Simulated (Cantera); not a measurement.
Input: 1 mol Ti(NMe2)4, 0.22 mol NH3, 4.7 mol N2, at 0.100 bar.

Cantera equilibrium calculation (NASA polynomials, part measured and part estimated; ideal gas, pure solids and liquids). Candidate condensed phases: C, C6H6, C7H8, C8H18, Ti, TiC, TiN; 93 gas species. The feed counts by its element totals alone. TiN: taken at fixed stoichiometry. Equilibrium is a limit: real reactors are often held back by kinetics, nucleation or transport.

At 1150 K, list the 4 most abundant gas species with their mole fractions, and the condensed phases.

H2 0.660, N2 0.339, CH4 0.00102, HCN 1.98e-5. Condensed: C(graphite) + TiN(s).
